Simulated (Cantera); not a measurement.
Premixed flame

A freely propagating, adiabatic, planar premixed flame of C2H4 : O2 : N2 = 1.3 : 3.06 : 11.5 (molar parts), equivalence ratio 1.3, unburnt at 673 K and 10.0 bar; mixture-averaged transport, grid criteria slope 0.08 and curve 0.16, no radiation.

Model: GRI-Mech 3.0 (53 species, 325 reactions), integrated in Cantera. GRI-Mech 3.0 was tuned for natural gas; its chemistry of ethylene as a main component is partial and can be far from experiment. Burning velocities carry a grid error of a few per cent, more on coarse grids.

```csv
z (mm),T (K),u (m/s),x C2H4,x O2,x NO,x CH2O,x C2H,x CO
-0.0783,673,2.30,0.0819,0.193,<1e-8,1.93e-7,<1e-8,3.85e-6
-0.0522,674,2.30,0.0818,0.192,<1e-8,1.69e-6,<1e-8,2.90e-5
-0.0391,676,2.31,0.0816,0.192,<1e-8,8.64e-6,<1e-8,0.000128
-0.0261,695,2.39,0.0808,0.190,4.00e-8,9.12e-5,<1e-8,0.00107
-0.0130,923,3.23,0.0707,0.168,9.49e-7,0.00137,<1e-8,0.0141
-0.00652,1329,4.74,0.0475,0.128,4.39e-6,0.00262,1.06e-7,0.0418
0,1779,6.49,0.0179,0.0804,1.28e-5,0.00143,5.02e-6,0.0791
0.00652,2088,7.71,0.00307,0.0449,3.00e-5,0.000429,2.09e-5,0.103
0.0130,2248,8.32,0.000252,0.0247,5.48e-5,0.000144,1.49e-5,0.109
0.0261,2353,8.66,5.09e-7,0.00987,9.57e-5,6.21e-6,5.44e-7,0.0986
0.0522,2431,8.88,<1e-8,0.00458,0.000126,1.63e-8,<1e-8,0.0876
0.104,2502,9.09,<1e-8,0.00249,0.000150,<1e-8,<1e-8,0.0839
0.209,2554,9.25,<1e-8,0.00123,0.000174,<1e-8,<1e-8,0.0825
```
x: mole fraction of selected species; z is measured from the peak of heat release.

```
Quantity                      Value
------------------------  ---------
laminar burning velocity   230 cm/s
thermal thickness         0.0261 mm
peak x(CH2O)                0.00262
peak x(C2H)                 2.21e-5
peak x(CO)                    0.109
grid points                     154
```
